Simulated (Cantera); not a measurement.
What does this Cantera script print?

```python
import numpy as np
import cantera as ct

gas_names = """
    O2 SO3 K COS SO2
""".split()
cond_names = """
    K2SO4(a) K2SO4(b) K2SO4(L) K2CO3(s) K2CO3(L)
""".split()


# ... load() reads the species with a 1 bar reference pressure and builds the phases ...
species = {s.name: s for s in load("nasa_gas.yaml", gas_names) + load("nasa_condensed.yaml", cond_names)}
# Each term lists the table entries of one substance; the one whose range holds T is used.
reactions = {
    '2 K2SO4 = O2(g) + 2 SO3(g) + 4 K(g)':
        [(-2, ['K2SO4(a)', 'K2SO4(b)', 'K2SO4(L)']), (1, ['O2']), (2, ['SO3']), (4, ['K'])],
    '2 K(g) + COS(g) + 2 O2(g) = K2CO3 + SO2(g)':
        [(-2, ['K']), (-1, ['COS']), (-2, ['O2']), (1, ['K2CO3(s)', 'K2CO3(L)']), (1, ['SO2'])],
}


def pick(names, T):
    return next(species[n] for n in names if species[n].thermo.min_temp <= T <= species[n].thermo.max_temp)


results = []
for label, terms in reactions.items():
    print(label)
    print("     T/K   dH/kJ  dS/(J/K)   dG/kJ   log10 K")
    for T in [300, 925, 1125, 1325, 1525, 1725, 1925, 2125, 2325, 2525, 2725, 2925]:
        used = [(nu, pick(names, T)) for nu, names in terms]
        dH = sum(nu * s.thermo.h(T) for nu, s in used) / 1e6
        dS = sum(nu * s.thermo.s(T) for nu, s in used) / 1e3
        dG = dH - T * dS / 1e3
        logK = -dG * 1e6 / (ct.gas_constant * T * np.log(10))
        results.append((label, T, dH, dS, dG, logK, [s.name for _, s in used]))
        print(f"{T:8g} {dH:8.1f} {dS:8.1f} {dG:8.1f} {logK:8.2f}")
```

Output:

```
2 K2SO4 = O2(g) + 2 SO3(g) + 4 K(g)
     T/K   dH/kJ  dS/(J/K)   dG/kJ   log10 K
     300   2439.9   1008.7   2137.3  -372.13
     925   2362.4    888.9   1540.2   -86.97
    1125   2337.4    864.5   1364.8   -63.37
    1325   2306.7    839.5   1194.4   -47.09
    1525   2212.2    770.1   1037.8   -35.55
    1725   2187.7    755.0    885.4   -26.81
    1925   2163.6    741.8    735.7   -19.96
    2125   2139.9    730.0    588.6   -14.47
    2325   2116.5    719.5    443.6    -9.97
    2525   2093.6    710.1    300.7    -6.22
    2725   2071.1    701.5    159.5    -3.06
    2925   2049.2    693.7     20.0    -0.36
2 K(g) + COS(g) + 2 O2(g) = K2CO3 + SO2(g)
     T/K   dH/kJ  dS/(J/K)   dG/kJ   log10 K
     300  -1486.6   -558.7  -1319.0   229.65
     925  -1459.9   -516.3   -982.3    55.47
    1125  -1444.4   -501.3   -880.5    40.88
    1325  -1398.4   -462.7   -785.3    30.96
    1525  -1380.0   -449.8   -694.1    23.77
    1725  -1361.9   -438.6   -605.3    18.33
    1925  -1344.1   -428.8   -518.5    14.07
    2125  -1326.5   -420.2   -433.7    10.66
    2325  -1309.2   -412.4   -350.4     7.87
    2525  -1292.2   -405.4   -268.7     5.56
    2725  -1275.6   -399.0   -188.2     3.61
    2925  -1259.3   -393.3   -109.0     1.95
```

Cantera with NASA thermochemical tables; ideal gases at 1 bar, condensed phases pure. Condensed species are held in their standard states even where they would react or evaporate.
